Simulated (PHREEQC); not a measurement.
PHREEQC input (ion-association model, wateq4f.dat):

```
SOLUTION 1
  temp 20
  units mmol/kgw
  pH 7 charge
  Na 24.1
  Si 0.21
  C(4) 11
END
```

Output (species under 1e-08 mol/kgw left out):

```
Initial solution 1.

-----------------------------Solution composition------------------------------

	Elements           Molality       Moles

	C(4)              1.100e-02   1.100e-02
	Na                2.410e-02   2.410e-02
	Si                2.100e-04   2.100e-04

----------------------------Description of solution----------------------------

                                       pH  =  11.465      Charge balance
                                       pe  =   4.000
                        Activity of water  =   0.999
                 Ionic strength (mol/kgw)  =   3.154e-02
                       Mass of water (kg)  =   1.000e+00
                 Total alkalinity (eq/kg)  =   2.410e-02
                       Total CO2 (mol/kg)  =   1.100e-02
                       Temperature (°C)  =  20.00
                  Electrical balance (eq)  =   2.863e-15
 Percent error, 100*(Cat-|An|)/(Cat+|An|)  =   0.00
                               Iterations  =   9
                                  Total H  = 1.110159e+02
                                  Total O  = 5.554241e+01

----------------------------Distribution of species----------------------------

                                               Log       Log       Log    mole V
   Species          Molality    Activity  Molality  Activity     Gamma  cm³/mol

   OH-             2.351e-03   1.980e-03    -2.629    -2.703    -0.075     (0)
   H2O             5.551e+01   9.994e-01     1.744    -0.000     0.000     18.05
C(4)          1.100e-02
   CO3-2           8.991e-03   4.791e-03    -2.046    -2.320    -0.273     (0)
   NaCO3-          1.549e-03   1.323e-03    -2.810    -2.878    -0.068     (0)
   HCO3-           4.564e-04   3.899e-04    -3.341    -3.409    -0.068     (0)
   NaHCO3          4.173e-06   4.203e-06    -5.380    -5.376     0.003     (0)
Na            2.410e-02
   Na+             2.255e-02   1.917e-02    -1.647    -1.717    -0.070     (0)
   NaCO3-          1.549e-03   1.323e-03    -2.810    -2.878    -0.068     (0)
   NaHCO3          4.173e-06   4.203e-06    -5.380    -5.376     0.003     (0)
Si            2.100e-04
   H3SiO4-         2.008e-04   1.698e-04    -3.697    -3.770    -0.073     (0)
   H4SiO4          4.689e-06   4.723e-06    -5.329    -5.326     0.003     (0)
   H2SiO4-2        4.521e-06   2.409e-06    -5.345    -5.618    -0.273     (0)

------------------------------Saturation indices-------------------------------

  Phase               SI** log IAP   log K(293 K,   1 atm)

  Chalcedony       -1.71     -5.33   -3.61  SiO2
  CO2(g)           -7.09     -8.49   -1.41  CO2
  Cristobalite     -1.67     -5.33   -3.66  SiO2
  H2(g)           -30.93    -34.06   -3.13  H2
  H2O(g)           -1.64     -0.00    1.64  H2O
  Nahcolite        -4.53     -5.13   -0.59  NaHCO3
  Natron           -4.25     -5.76   -1.51  Na2CO3:10H2O
  O2(g)           -23.05    -25.91   -2.85  O2
  Quartz           -1.27     -5.33   -4.06  SiO2
  Silicagel        -2.25     -5.33   -3.07  SiO2
  SiO2(a)          -2.57     -5.33   -2.75  SiO2
  Thermonatrite    -5.91     -5.75    0.16  Na2CO3:H2O
  Trona           -10.31    -10.88   -0.57  NaHCO3:Na2CO3:2H2O

**For a gas, SI = log10(fugacity). Fugacity = pressure * phi / 1 atm.
  For ideal gases, phi = 1.
```

No solid was allowed to form. Complexes and solids missing from the database can't appear. Rows of some solids may be left out of the saturation table. The pe isn't typed and stays at its default of 4, so the indices of metals, sulfur and redox gases mean little.
